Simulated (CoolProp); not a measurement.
The fluid at 381.62 K and 1.43 MPa (gas) is heated at constant pressure to 425.4 K. The same conditions are run with several fluids, on thermodynamics alone (safety and materials aside).

Values from CoolProp's reference Helmholtz-energy equation of state of each fluid (oxygen: Schmidt 1985; CHF3 (R23): Penoncello 2003; hydrogen chloride: Thol 2018; chlorine: Thol 2021).

Question: Rank oxygen, CHF3 (R23), hydrogen chloride, chlorine by heat (kJ/kg), highest first.

Answer: oxygen (41.7), CHF3 (R23) (40.0), hydrogen chloride (37.1), chlorine (24.8)

```json
[
 {"fluid": "oxygen", "final density (kg/m³)": "12.9"},
 {"fluid": "CHF3 (R23)", "final density (kg/m³)": "29.2"},
 {"fluid": "hydrogen chloride", "final density (kg/m³)": "15.2"},
 {"fluid": "chlorine", "final density (kg/m³)": "30.4"}
]
```

Above 300 K oxygen's equation is extrapolated.
